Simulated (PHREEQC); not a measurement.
Part of a PHREEQC output (ion-association model, phreeqc.dat) (species under 1e-09 mol/kgw left out):

```
Initial solution 1.

-----------------------------Solution composition------------------------------

	Elements           Molality       Moles

	C(4)              1.300e-01   1.300e-01
	Cl                1.080e-03   1.080e-03
	Fe(2)             5.400e-04   5.400e-04
	Na                1.349e-01   1.349e-01
	S(-2)             4.900e-03   4.900e-03

----------------------------Description of solution----------------------------

                                       pH  =   7.998      Charge balance
                                       pe  =   4.000
    Specific Conductance (µS/cm,  25°C)  = 10018
                        Density (g/cm³)  =   1.00514
                               Volume (L)  =   1.00606
                        Activity of water  =   0.996
                 Ionic strength (mol/kgw)  =   1.300e-01
                       Mass of water (kg)  =   1.000e+00
                 Total alkalinity (eq/kg)  =   1.349e-01
                       Total CO2 (mol/kg)  =   1.300e-01
                       Temperature (°C)  =  25.00
                  Electrical balance (eq)  =   4.062e-10
 Percent error, 100*(Cat-|An|)/(Cat+|An|)  =   0.00
                               Iterations  =   9
                                  Total H  = 1.111432e+02
                                  Total O  = 5.589417e+01

----------------------------Distribution of species----------------------------

                                               Log       Log       Log    mole V
   Species          Molality    Activity  Molality  Activity     Gamma  cm³/mol

   OH-             1.352e-06   1.003e-06    -5.869    -5.999    -0.130     -3.66
   H+              1.234e-08   1.005e-08    -7.909    -7.998    -0.089      0.00
   H2O             5.551e+01   9.955e-01     1.744    -0.002     0.000     18.07
C(4)          1.300e-01
   HCO3-           1.206e-01   9.317e-02    -0.919    -1.031    -0.112     25.29
   NaHCO3          5.045e-03   5.199e-03    -2.297    -2.284     0.013      1.80
   CO2             2.052e-03   2.115e-03    -2.688    -2.675     0.013     34.43
   CO3-2           1.222e-03   4.348e-04    -2.913    -3.362    -0.449     -3.97
   NaCO3-          1.048e-03   8.033e-04    -2.980    -3.095    -0.115     -0.11
   FeHCO3+         8.369e-07   6.418e-07    -6.077    -6.193    -0.115     (0)
   FeCO3           6.972e-07   7.184e-07    -6.157    -6.144     0.013     (0)
   (CO2)2          7.967e-08   8.210e-08    -7.099    -7.086     0.013     68.87
Cl            1.080e-03
   Cl-             1.080e-03   8.073e-04    -2.967    -3.093    -0.126     18.38
Fe(2)         5.400e-04
   Fe(HS)2         3.915e-04   4.034e-04    -3.407    -3.394     0.013     (0)
   Fe(HS)3-        1.468e-04   1.126e-04    -3.833    -3.949    -0.115     (0)
   FeHCO3+         8.369e-07   6.418e-07    -6.077    -6.193    -0.115     (0)
   FeCO3           6.972e-07   7.184e-07    -6.157    -6.144     0.013     (0)
   Fe+2            1.854e-07   6.888e-08    -6.732    -7.162    -0.430    -21.39
   FeOH+           2.815e-09   2.158e-09    -8.551    -8.666    -0.116     (0)
Na            1.349e-01
   Na+             1.288e-01   9.922e-02    -0.890    -1.003    -0.113     -1.04
   NaHCO3          5.045e-03   5.199e-03    -2.297    -2.284     0.013      1.80
   NaCO3-          1.048e-03   8.033e-04    -2.980    -3.095    -0.115     -0.11
S(-2)         4.900e-03
   HS-             3.458e-03   2.563e-03    -2.461    -2.591    -0.130     20.91
   Fe(HS)2         3.915e-04   4.034e-04    -3.407    -3.394     0.013     (0)
   H2S             2.186e-04   2.252e-04    -3.660    -3.647     0.013     37.16
   Fe(HS)3-        1.468e-04   1.126e-04    -3.833    -3.949    -0.115     (0)
   S-2             8.926e-08   3.081e-08    -7.049    -7.511    -0.462     (0)

------------------------------Saturation indices-------------------------------

  Phase               SI** log IAP   log K(298 K,   1 atm)

  CO2(g)           -1.21     -2.67   -1.47  CO2
  FeS(ppt)          2.16     -1.76   -3.92  FeS
  H2(g)           -24.04    -27.15   -3.10  H2
  H2O(g)           -1.50     -0.00    1.50  H2O
  H2S(g)           -2.60    -10.59   -7.99  H2S
  Halite           -5.67     -4.10    1.57  NaCl
  Mackinawite       2.89     -1.76   -4.65  FeS
  O2(g)           -35.20    -38.09   -2.89  O2
  Pyrite           30.13     11.65  -18.48  FeS2
  Siderite          0.37    -10.52  -10.89  FeCO3
  Sulfur           15.47     20.35    4.88  S

**For a gas, SI = log10(fugacity). Fugacity = pressure * phi / 1 atm.
  For ideal gases, phi = 1.
```

Q: What share of the Fe does its main species hold, and what mean charge does dissolved Fe carry?

A: Fe(HS)2 holds 72 % of the Fe; over all its species the charge per Fe is -0.27.

This is a speciation only: nothing precipitates in the calculation. Examples of supersaturated solids here: Mackinawite, FeS(ppt). Others may be too. Rows of some solids may be left out of the saturation table. The pe isn't typed and stays at its default of 4, so the indices of metals, sulfur and redox gases mean little.
